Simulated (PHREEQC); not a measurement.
PHREEQC input (ion-association model, wateq4f.dat):

```
SOLUTION 1
  temp 56
  units mol/kgw
  pH 7 charge
  N(5) 0.08
  Cu(2) 0.04
  Cl 0.086568
  Fe(3) 5.6e-05
END
```

Output (species under 1e-08 mol/kgw left out):

```
Initial solution 1.

-----------------------------Solution composition------------------------------

	Elements           Molality       Moles

	Cl                8.657e-02   8.657e-02
	Cu(2)             4.000e-02   4.000e-02
	Fe(3)             5.600e-05   5.600e-05
	N(5)              8.000e-02   8.000e-02

----------------------------Description of solution----------------------------

                                       pH  =   1.166      Charge balance
                                       pe  =   4.000
                        Activity of water  =   0.995
                 Ionic strength (mol/kgw)  =   1.897e-01
                       Mass of water (kg)  =   1.000e+00
                 Total alkalinity (eq/kg)  =  -8.651e-02
                       Temperature (°C)  =  56.00
                  Electrical balance (eq)  =   1.975e-17
 Percent error, 100*(Cat-|An|)/(Cat+|An|)  =   0.00
                               Iterations  =  15
                                  Total H  = 1.110988e+02
                                  Total O  = 5.574622e+01

----------------------------Distribution of species----------------------------

                                               Log       Log       Log    mole V
   Species          Molality    Activity  Molality  Activity     Gamma  cm³/mol

   H+              8.640e-02   6.830e-02    -1.063    -1.166    -0.102      0.00
   H2O             5.551e+01   9.952e-01     1.744    -0.002     0.000     18.29
Cl            8.657e-02
   Cl-             7.794e-02   5.475e-02    -1.108    -1.262    -0.153     (0)
   CuCl+           8.148e-03   5.781e-03    -2.089    -2.238    -0.149     (0)
   CuCl2           2.204e-04   2.303e-04    -3.657    -3.638     0.019     (0)
   FeCl+2          3.204e-05   9.111e-06    -4.494    -5.040    -0.546     (0)
   FeCl2+          1.244e-06   9.149e-07    -5.905    -6.039    -0.133     (0)
   CuCl3-          1.037e-07   7.357e-08    -6.984    -7.133    -0.149     (0)
Cu(2)         4.000e-02
   Cu+2            3.163e-02   9.919e-03    -1.500    -2.004    -0.504     (0)
   CuCl+           8.148e-03   5.781e-03    -2.089    -2.238    -0.149     (0)
   CuCl2           2.204e-04   2.303e-04    -3.657    -3.638     0.019     (0)
   CuCl3-          1.037e-07   7.357e-08    -6.984    -7.133    -0.149     (0)
Fe(3)         5.600e-05
   FeCl+2          3.204e-05   9.111e-06    -4.494    -5.040    -0.546     (0)
   Fe+3            1.878e-05   2.262e-06    -4.726    -5.645    -0.919     (0)
   FeOH+2          3.909e-06   1.112e-06    -5.408    -5.954    -0.546     (0)
   FeCl2+          1.244e-06   9.149e-07    -5.905    -6.039    -0.133     (0)
   Fe(OH)2+        2.109e-08   1.556e-08    -7.676    -7.808    -0.132     (0)
N(5)          8.000e-02
   NO3-            8.000e-02   5.482e-02    -1.097    -1.261    -0.164     (0)

------------------------------Saturation indices-------------------------------

  Phase               SI** log IAP   log K(329 K,   1 atm)

  Atacamite        -7.83     -1.78    6.05  Cu2(OH)3Cl
  Cu(OH)2          -7.26      0.32    7.59  Cu(OH)2
  Cu2(OH)3NO3      -9.82     -1.78    8.04  Cu2(OH)3NO3
  Fe(OH)2.7Cl.3     0.16     -2.88   -3.04  Fe(OH)2.7Cl0.3
  Fe(OH)3(a)       -7.05     -2.15    4.89  Fe(OH)3
  Goethite         -0.15     -2.15   -2.00  FeOOH
  H2(g)           -10.33    -13.60   -3.27  H2
  H2O(g)           -0.79     -0.00    0.78  H2O
  Hematite          1.83     -4.30   -6.14  Fe2O3
  Maghemite       -10.69     -4.30    6.39  Fe2O3
  Melanothallite   -7.41     -4.53    2.88  CuCl2
  O2(g)           -53.06    -56.12   -3.05  O2
  Tenorite         -6.24      0.33    6.57  CuO

**For a gas, SI = log10(fugacity). Fugacity = pressure * phi / 1 atm.
  For ideal gases, phi = 1.
```

No solid was allowed to form. Saturation is exceeded, for instance for Hematite (slow to form); the values hold only as long as no solid forms. Constants without temperature data keep their 25 °C values here. Rows of some solids may be left out of the saturation table. The pe isn't typed and stays at its default of 4, so the indices of metals, sulfur and redox gases mean little. Solids whose constants lack an enthalpy keep their 25 °C log K in the table.
